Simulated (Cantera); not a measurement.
# Thermodynamics of carbon deposition, reforming and gasification, feed C2H5OH + H2O + N2

Input: 1 mol C2H5OH, 0.9 mol H2O, 9.7 mol N2, held at 15.0 Pa.

Equilibrium computed with Cantera from the NASA thermochemical tables; the gas is ideal and each condensed phase is pure. Candidate condensed phases: C, C6H6, C7H8, C8H18, H2O; 136 gas species. The numbers say what is thermodynamically allowed, not how fast it happens.

From 698 K to 1898 K the condensed part is C(graphite). From 2048 K to 2498 K nothing is condensed. The main C-bearing gas is CO throughout.

| T (K) | log p N2 | log p H | log p H2 | log p CO | log p CO2 | n C(graphite) |
|---|---|---|---|---|---|---|
| 698 | -4.02 | <-15 | -4.42 | -4.80 | -5.95 | 0.243 |
| 848 | -4.03 | -12.93 | -4.42 | -4.74 | -8.11 | 0.101 |
| 998 | -4.03 | -10.88 | -4.42 | -4.74 | -9.70 | 0.100 |
| 1148 | -4.03 | -9.36 | -4.42 | -4.74 | -10.86 | 0.0997 |
| 1298 | -4.03 | -8.18 | -4.42 | -4.74 | -11.75 | 0.0987 |
| 1448 | -4.03 | -7.25 | -4.42 | -4.74 | -12.44 | 0.0955 |
| 1598 | -4.03 | -6.49 | -4.43 | -4.74 | -13.00 | 0.0871 |
| 1748 | -4.03 | -5.86 | -4.44 | -4.74 | -13.46 | 0.0694 |
| 1898 | -4.04 | -5.34 | -4.46 | -4.74 | -13.85 | 0.0373 |
| 2048 | -4.05 | -4.91 | -4.53 | -4.75 | -14.15 | 0 |
| 2198 | -4.07 | -4.59 | -4.67 | -4.77 | -14.28 | 0 |
| 2348 | -4.09 | -4.38 | -4.95 | -4.80 | -14.44 | 0 |
| 2498 | -4.11 | -4.28 | -5.35 | -4.82 | -14.51 | 0 |
log p: log10 of the partial pressure in bar; n: condensed amount in mol.
